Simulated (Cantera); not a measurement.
Input (Python, Cantera) and output of one run.

```python
import numpy as np
import cantera as ct

gas_names = """
    HCL TiCL4 H2 H CL2
""".split()
cond_names = """
    TiCL2(s) TiCL3(s)
""".split()


# ... load() reads the species with a 1 bar reference pressure and builds the phases ...
species = {s.name: s for s in load("nasa_gas.yaml", gas_names) + load("nasa_condensed.yaml", cond_names)}
# Each term lists the table entries of one substance; the one whose range holds T is used.
reactions = {
    '2 HCl(g) + TiCl2 = TiCl4(g) + H2(g)':
        [(-2, ['HCL']), (-1, ['TiCL2(s)']), (1, ['TiCL4']), (1, ['H2'])],
    'TiCl4(g) + 2 H(g) = TiCl2 + 2 HCl(g)':
        [(-1, ['TiCL4']), (-2, ['H']), (1, ['TiCL2(s)']), (2, ['HCL'])],
    'Cl2(g) + 2 TiCl3 = 2 TiCl4(g)':
        [(-1, ['CL2']), (-2, ['TiCL3(s)']), (2, ['TiCL4'])],
    '2 TiCl3 = 2 TiCl2 + Cl2(g)':
        [(-2, ['TiCL3(s)']), (2, ['TiCL2(s)']), (1, ['CL2'])],
}


def pick(names, T):
    return next(species[n] for n in names if species[n].thermo.min_temp <= T <= species[n].thermo.max_temp)


results = []
for label, terms in reactions.items():
    print(label)
    print("     T/K   dH/kJ  dS/(J/K)   dG/kJ   log10 K")
    for T in [300, 473, 523, 573, 623, 673, 723, 773, 823, 873, 923, 973]:
        used = [(nu, pick(names, T)) for nu, names in terms]
        dH = sum(nu * s.thermo.h(T) for nu, s in used) / 1e6
        dS = sum(nu * s.thermo.s(T) for nu, s in used) / 1e3
        dG = dH - T * dS / 1e3
        logK = -dG * 1e6 / (ct.gas_constant * T * np.log(10))
        results.append((label, T, dH, dS, dG, logK, [s.name for _, s in used]))
        print(f"{T:8g} {dH:8.1f} {dS:8.1f} {dG:8.1f} {logK:8.2f}")
```

It prints:

```
2 HCl(g) + TiCl2 = TiCl4(g) + H2(g)
     T/K   dH/kJ  dS/(J/K)   dG/kJ   log10 K
     300    -63.1     24.4    -70.4    12.26
     473    -63.5     23.3    -74.5     8.23
     523    -63.6     23.0    -75.7     7.56
     573    -63.8     22.7    -76.8     7.00
     623    -64.0     22.4    -78.0     6.54
     673    -64.2     22.1    -79.1     6.14
     723    -64.5     21.7    -80.2     5.79
     773    -64.8     21.2    -81.2     5.49
     823    -65.2     20.8    -82.3     5.22
     873    -65.6     20.3    -83.3     4.98
     923    -66.1     19.7    -84.3     4.77
     973    -66.7     19.1    -85.3     4.58
TiCl4(g) + 2 H(g) = TiCl2 + 2 HCl(g)
     T/K   dH/kJ  dS/(J/K)   dG/kJ   log10 K
     300   -372.9   -123.3   -336.0    58.49
     473   -374.7   -127.8   -314.2    34.70
     523   -375.1   -128.7   -307.8    30.74
     573   -375.6   -129.6   -301.3    27.47
     623   -376.0   -130.3   -294.9    24.72
     673   -376.4   -130.9   -288.3    22.38
     723   -376.7   -131.4   -281.8    20.36
     773   -377.0   -131.7   -275.2    18.60
     823   -377.2   -132.0   -268.6    17.05
     873   -377.4   -132.2   -262.0    15.68
     923   -377.5   -132.3   -255.4    14.45
     973   -377.5   -132.3   -248.8    13.35
Cl2(g) + 2 TiCl3 = 2 TiCl4(g)
     T/K   dH/kJ  dS/(J/K)   dG/kJ   log10 K
     300    -82.9    207.0   -145.0    25.25
     473    -88.7    191.8   -179.4    19.81
     523    -90.2    188.6   -188.9    18.86
     573    -91.8    185.8   -198.2    18.07
     623    -93.4    183.1   -207.5    17.39
     673    -95.0    180.6   -216.5    16.81
     723    -96.6    178.3   -225.5    16.29
     773    -98.3    176.1   -234.4    15.84
     823   -100.0    173.9   -243.1    15.43
     873   -101.7    171.9   -251.8    15.06
     923   -103.5    169.9   -260.3    14.73
     973   -105.3    168.0   -268.8    14.43
2 TiCl3 = 2 TiCl2 + Cl2(g)
     T/K   dH/kJ  dS/(J/K)   dG/kJ   log10 K
     300    412.5    118.1    377.1   -65.65
     473    409.7    110.5    357.4   -39.47
     523    409.0    109.2    351.9   -35.15
     573    408.5    108.2    346.5   -31.58
     623    407.9    107.3    341.1   -28.60
     673    407.4    106.5    335.7   -26.06
     723    407.0    105.9    330.4   -23.87
     773    406.6    105.3    325.1   -21.97
     823    406.2    104.8    319.9   -20.30
     873    405.8    104.5    314.7   -18.83
     923    405.6    104.1    309.4   -17.51
     973    405.3    103.9    304.2   -16.33
```

Standard-state values (1 bar) from the NASA 1993 polynomials, evaluated with Cantera. Condensed species are held in their standard states even where they would react or evaporate.
